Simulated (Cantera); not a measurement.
An isothermal, constant-pressure homogeneous reactor starts with 2.40 % CH4, 96.2 % H2, 1.06 % CO2, 0.356 % N2, at 2173 K and 13300 Pa.

Model: GRI-Mech 3.0 (53 species, 325 reactions), integrated in Cantera. GRI-Mech 3.0 stops at C3 and has no aromatics, soot or wall deposition, so with more carbon than oxygen in the feed, carbon stays in small species such as C2H2 where larger ones or solid carbon would form.

x: mole fraction; the columns are a selection and need not sum to one.

```tsv
t (s)	x CH4	x H2	x CO2	x CH3	x H2O	x O2	x H
5.00e-5	0.0236	0.961	0.0105	0.000456	7.44e-5	<1e-12	0.000950
0.000206	0.0220	0.957	?	?	?	4.92e-12	?
0.000848	0.0146	0.949	0.00235	0.00261	0.00797	2.35e-10	0.00888
0.00349	?	0.951	2.20e-5	?	?	4.76e-10	?
0.0144	0.00103	0.953	2.04e-5	0.000253	0.00821	4.30e-10	0.0122
0.0592	0.000575	0.954	1.46e-5	0.000146	0.00457	1.44e-10	0.0127
0.244	0.000223	0.956	2.80e-6	5.76e-5	0.000706	3.60e-12	0.0129
1.00	6.00e-5	0.957	4.76e-9	1.56e-5	1.16e-6	<1e-12	0.0130
4.13	5.89e-5	0.957	4.15e-10	1.53e-5	1.01e-7	<1e-12	0.0130
17.0	5.88e-5	0.957	4.15e-10	1.53e-5	1.01e-7	<1e-12	0.0130
70.0	5.86e-5	0.957	4.15e-10	1.53e-5	1.01e-7	<1e-12	0.0130
```

Question: What belongs in the gaps?

Answer: 
- 0.000206, x CO2: 0.00936
- 0.000206, x CH3: 0.00165
- 0.000206, x H2O: 0.00118
- 0.000206, x H: 0.00375
- 0.00349, x CH4: 0.00424
- 0.00349, x CH3: 0.000930
- 0.00349, x H2O: 0.00970
- 0.00349, x H: 0.0109
